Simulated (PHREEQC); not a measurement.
NH3 is added in steps, without added water, to 1 kg of water holding 8.4 mmol/kgw HCl and 15 mmol/kgw FeCl3, at 30 °C. Oxygen alone is held at its pressure in air (log pO2 = -0.68). The system is closed to CO2. No solid was allowed to form.

Base run: PHREEQC, ion-association model, phreeqc.dat. Each further column changes one thing. The table gives pH.

| NH3 added (mol) | base | HCl left out | HCl from 0.0084 to 0.00924 mol/kgw | solids may form |
|---|---|---|---|---|
| 0 | 1.97 | 2.21 | 1.95 | 1.34 |
| 0.0096 | 2.26 | 2.63 | 2.24 | 1.43 |
| 0.0192 | 2.72 | 3.62 | 2.67 | 1.54 |
| 0.024 | 3.12 | 4.34 | 3.03 | 1.60 |
| 0.0336 | 4.52 | 6.37 | 4.42 | 1.77 |
| 0.0432 | 6.54 | 7.46 | 6.43 | 2.06 |
| 0.0528 | 7.58 | 8.26 | 7.49 | 3.29 |
| 0.0624 | 8.27 | 8.59 | 8.23 | 8.43 |
| 0.072 | 8.58 | 8.79 | 8.55 | 8.74 |
| 0.0768 | 8.68 | 8.87 | 8.66 | 8.84 |
| 0.0864 | 8.84 | 8.99 | 8.82 | 8.99 |
| 0.096 | 8.95 | 9.08 | 8.94 | 9.10 |

In at least one series the solution becomes supersaturated in solids that the run did not let form, among them Goethite.  Solids allowed in the column 'solids may form': Goethite.
